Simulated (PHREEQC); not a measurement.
PHREEQC input (Pitzer model, pitzer.dat):

```
SOLUTION 1
  temp 25
  pressure 50
  units mol/kgw
  pH 7 charge
  S(6) 0.246
  Mn 0.056
  C(4) 1 CO2(g) -3.5
END
```

Output:

```
Initial solution 1.

-----------------------------Solution composition------------------------------

	Elements           Molality       Moles

	C(4)              9.943e-06   9.943e-06  Equilibrium with CO2(g)
	Mn                5.600e-02   5.600e-02
	S(6)              2.460e-01   2.460e-01

----------------------------Description of solution----------------------------

                                       pH  =   0.805      Charge balance
                                       pe  =   4.000
    Specific Conductance (µS/cm,  25°C)  = 68060
                        Density (g/cm³)  =   1.01876
                               Volume (L)  =   1.00818
                        Activity of water  =   0.993
                 Ionic strength (mol/kgw)  =   4.511e-01
                       Mass of water (kg)  =   1.000e+00
                 Total alkalinity (eq/kg)  =  -3.800e-01
                       Total CO2 (mol/kg)  =   9.943e-06
                       Temperature (°C)  =  25.00
                           Pressure (atm)  = 50.00
                  Electrical balance (eq)  =  -1.243e-11
 Percent error, 100*(Cat-|An|)/(Cat+|An|)  =  -0.00
                               Iterations  =  23
                         Gamma iterations  =   4
                      Osmotic coefficient  =   0.80640
                         Density of water  =   0.99925
                                  Total H  = 1.113924e+02
                                  Total O  = 5.649024e+01

----------------------------Distribution of species----------------------------

                                                    MacInnes  MacInnes
                                MacInnes       Log       Log       Log    mole V
   Species          Molality    Activity  Molality  Activity     Gamma  cm³/mol

   H+              2.085e-01   1.565e-01    -0.681    -0.805    -0.125      0.00
   OH-             1.298e-13   6.692e-14   -12.887   -13.174    -0.288     -2.84
   H2O             5.551e+01   9.926e-01     1.744    -0.003     0.000     18.03
C(4)          9.943e-06
   CO2             9.942e-06   1.004e-05    -5.003    -4.998     0.004     34.41
   HCO3-           5.912e-11   3.058e-11   -10.228   -10.515    -0.286     26.13
   CO3-2           1.017e-19   9.439e-21   -18.993   -20.025    -1.032     -0.74
Mn            5.600e-02
   Mn+2            5.600e-02   8.456e-03    -1.252    -2.073    -0.821    -16.39
S(6)          2.460e-01
   HSO4-           1.715e-01   1.067e-01    -0.766    -0.972    -0.206     40.73
   SO4-2           7.453e-02   7.482e-03    -1.128    -2.126    -0.998     18.22

------------------------------Saturation indices-------------------------------

  Phase               SI** log IAP   log K(298 K,  50 atm)

  CO2(g)           -3.50     -5.00   -1.50  CO2	 Pressure   0.0 atm, phi 1.000
  H2O(g)           -1.49     -0.00    1.49  H2O

**For a gas, SI = log10(fugacity). Fugacity = pressure * phi / 1 atm.
  For ideal gases, phi = 1.
```

No solid was allowed to form. Complexes and solids missing from the database can't appear. Under pressure, the constants of complexes without a molar volume in the database are unreliable. Rows of some solids may be left out of the saturation table. The pe isn't typed and stays at its default of 4, so the indices of metals, sulfur and redox gases mean little. Solids without a molar volume get a wrong pressure term in the table.
